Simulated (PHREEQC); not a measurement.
PHREEQC input (Pitzer model, pitzer.dat):

```
SOLUTION 1
  temp 20
  units mol/kgw
  pH 7 charge
  Cl 0.98
  Ba 0.49
  Si 5.7e-05
END
```

Output (species under 1e-10 mol/kgw left out):

```
Initial solution 1.

-----------------------------Solution composition------------------------------

	Elements           Molality       Moles

	Ba                4.900e-01   4.900e-01
	Cl                9.800e-01   9.800e-01
	Si                5.700e-05   5.700e-05

----------------------------Description of solution----------------------------

                                       pH  =   6.737      Charge balance
                                       pe  =   4.000
    Specific Conductance (µS/cm,  20°C)  = 57255
                        Density (g/cm³)  =   1.08549
                               Volume (L)  =   1.01525
                        Activity of water  =   0.975
                 Ionic strength (mol/kgw)  =   1.470e+00
                       Mass of water (kg)  =   1.000e+00
                 Total alkalinity (eq/kg)  =   6.064e-16
                       Temperature (°C)  =  20.00
                  Electrical balance (eq)  =   4.912e-09
 Percent error, 100*(Cat-|An|)/(Cat+|An|)  =   0.00
                               Iterations  =   9
                         Gamma iterations  =   4
                      Osmotic coefficient  =   0.94067
                         Density of water  =   0.99820
                                  Total H  = 1.110127e+02
                                  Total O  = 5.550644e+01

----------------------------Distribution of species----------------------------

                                                    MacInnes  MacInnes
                                MacInnes       Log       Log       Log    mole V
   Species          Molality    Activity  Molality  Activity     Gamma  cm³/mol

   H+              2.057e-07   1.832e-07    -6.687    -6.737    -0.050      0.00
   OH-             8.269e-08   3.645e-08    -7.083    -7.438    -0.356     -1.66
   H2O             5.551e+01   9.754e-01     1.744    -0.011     0.000     18.05
Ba            4.900e-01
   Ba+2            4.900e-01   1.299e-01    -0.310    -0.886    -0.576    -10.44
Cl            9.800e-01
   Cl-             9.800e-01   5.701e-01    -0.009    -0.244    -0.235     18.94
Si            5.700e-05
   H4SiO4          5.688e-05   5.688e-05    -4.245    -4.245     0.000     52.53
   H3SiO4-         1.230e-07   3.825e-08    -6.910    -7.417    -0.507     28.90

------------------------------Saturation indices-------------------------------

  Phase               SI** log IAP   log K(293 K,   1 atm)

  Chalcedony       -0.61     -4.22   -3.61  SiO2
  H2O(g)           -1.64     -0.01    1.63  H2O
  Quartz           -0.17     -4.22   -4.05  SiO2
  SiO2(a)          -1.52     -4.22   -2.71  SiO2

**For a gas, SI = log10(fugacity). Fugacity = pressure * phi / 1 atm.
  For ideal gases, phi = 1.
```

Precipitation was switched off in this run. Complexes and solids missing from the database can't appear. In brines, pH and single-ion activities rest on the MacInnes convention. Rows of some solids may be left out of the saturation table. The pe isn't typed and stays at its default of 4, so the indices of metals, sulfur and redox gases mean little.
